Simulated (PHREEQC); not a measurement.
## Alkaline etch or developer: speciation

A solution holds 19 mmol/kgw TMAH, 4.1 mmol/kgw Na2SiO3 and 46 mmol/kgw (CH3)4NCl, at 20 °C. Closed to the air; pH follows from the charge balance.

All values are PHREEQC results (ion-association model, phreeqc.dat), not measurements.

### Question
Give the saturation index SI = log(IAP/K) of Quartz (SiO2), Halite (NaCl), Chalcedony (SiO2), SiO2(a) (SiO2), before anything precipitates. Which could form?

### Answer
Quartz -1.02; Halite -5.19; Chalcedony -1.47; SiO2(a) -2.33. All of them are undersaturated. (pH 12.41.)

(CH3)4N+ isn't in the database: it is added as a free cation with an ion size of 4 Å.
